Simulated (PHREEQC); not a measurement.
Part of a PHREEQC output (ion-association model, wateq4f.dat) (species under 1e-09 mol/kgw left out):

```
Initial solution 1.

-----------------------------Solution composition------------------------------

	Elements           Molality       Moles

	C(4)              1.457e-01   1.457e-01  Equilibrium with CO2(g)
	K                 3.600e-01   3.600e-01
	P                 4.800e-02   4.800e-02
	Si                1.300e-02   1.300e-02

----------------------------Description of solution----------------------------

                                       pH  =   9.987      Charge balance
                                       pe  =   4.000
                        Activity of water  =   0.990
                 Ionic strength (mol/kgw)  =   5.058e-01
                       Mass of water (kg)  =   1.000e+00
                 Total alkalinity (eq/kg)  =   3.120e-01
                       Total CO2 (mol/kg)  =   1.457e-01
                       Temperature (°C)  =  65.00
                  Electrical balance (eq)  =  -1.618e-14
 Percent error, 100*(Cat-|An|)/(Cat+|An|)  =  -0.00
                               Iterations  =  10
                                  Total H  = 1.111436e+02
                                  Total O  = 5.618914e+01

----------------------------Distribution of species----------------------------

                                               Log       Log       Log    mole V
   Species          Molality    Activity  Molality  Activity     Gamma  cm³/mol

   OH-             1.895e-03   1.158e-03    -2.722    -2.936    -0.214     (0)
   H2O             5.551e+01   9.904e-01     1.744    -0.004     0.000     18.37
C(4)          1.457e-01
   CO3-2           1.020e-01   2.100e-02    -0.992    -1.678    -0.686     (0)
   HCO3-           4.371e-02   2.945e-02    -1.359    -1.531    -0.172     (0)
   CO2             5.408e-06   6.076e-06    -5.267    -5.216     0.051     (0)
K             3.600e-01
   K+              3.551e-01   2.208e-01    -0.450    -0.656    -0.206     (0)
   KHPO4-          4.944e-03   3.331e-03    -2.306    -2.477    -0.172     (0)
P             4.800e-02
   HPO4-2          4.024e-02   7.737e-03    -1.395    -2.111    -0.716     (0)
   KHPO4-          4.944e-03   3.331e-03    -2.306    -2.477    -0.172     (0)
   PO4-3           2.800e-03   6.855e-05    -2.553    -4.164    -1.611     (0)
   H2PO4-          1.563e-05   1.053e-05    -4.806    -4.978    -0.172     (0)
Si            1.300e-02
   H3SiO4-         1.133e-02   7.135e-03    -1.946    -2.147    -0.201     (0)
   H4SiO4          1.490e-03   1.674e-03    -2.827    -2.776     0.051     (0)
   H2SiO4-2        1.791e-04   3.689e-05    -3.747    -4.433    -0.686     (0)

------------------------------Saturation indices-------------------------------

  Phase               SI** log IAP   log K(338 K,   1 atm)

  Chalcedony        0.37     -2.77   -3.14  SiO2
  CO2(g)           -3.40     -5.22   -1.82  CO2
  Cristobalite      0.34     -2.77   -3.11  SiO2
  H2(g)           -27.97    -31.28   -3.30  H2
  H2O(g)           -0.60     -0.00    0.60  H2O
  O2(g)           -15.37    -18.45   -3.08  O2
  Quartz            0.69     -2.77   -3.46  SiO2
  Silicagel        -0.13     -2.77   -2.63  SiO2
  SiO2(a)          -0.35     -2.77   -2.42  SiO2

**For a gas, SI = log10(fugacity). Fugacity = pressure * phi / 1 atm.
  For ideal gases, phi = 1.
```

Q: What share of the P does its main species hold, and what mean charge does dissolved P carry?

A: HPO4-2 holds 84 % of the P; over all its species the charge per P is -1.96.

This is a speciation only: nothing precipitates in the calculation. Saturation is exceeded, for instance for Quartz (slow to form), Chalcedony (slow to form); the values hold only as long as no solid forms. H3PO4, which wateq4f.dat lacks, is added to it with the constant of phreeqc.dat. Away from 25 °C the constants follow the database's enthalpies or fits; those with neither stay at their 25 °C values. Rows of some solids may be left out of the saturation table. The pe isn't typed and stays at its default of 4, so the indices of metals, sulfur and redox gases mean little. Solids whose constants lack an enthalpy keep their 25 °C log K in the table.
